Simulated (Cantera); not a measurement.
An adiabatic, constant-volume homogeneous reactor starts with 5.62 % C2H4, 22.5 % O2, 71.9 % N2, equivalence ratio 0.75, at 1048 K and 0.987 atm.

Computed with Cantera and GRI-Mech 3.0 (53 species, 325 reactions). GRI-Mech 3.0 was tuned for natural gas; its chemistry of ethylene as a main component is partial and can be far from experiment.

Q: Predict: time of steepest temperature rise; temperature at 4.00 s; equilibrium temperature; x(O2) at 4.00 s; x(H) at 4.00 s; x(NO2) at 4.00 s; x(NO) at 4.00 s; x(CO2) at 4.00 s.

A: 
| Quantity | Result |
|---|---|
| time of steepest temperature rise | 29.2 ms |
| temperature at 4.00 s | 2817 K |
| equilibrium temperature | 2817 K |
| x(O2) at 4.00 s | 0.0562 (gas-phase equilibrium 0.0562) |
| x(H) at 4.00 s | 0.00389 (gas-phase equilibrium 0.00389) |
| x(NO2) at 4.00 s | 1.04e-5 (gas-phase equilibrium 1.04e-5) |
| x(NO) at 4.00 s | 0.0183 (gas-phase equilibrium 0.0183) |
| x(CO2) at 4.00 s | 0.0769 (gas-phase equilibrium 0.0769) |
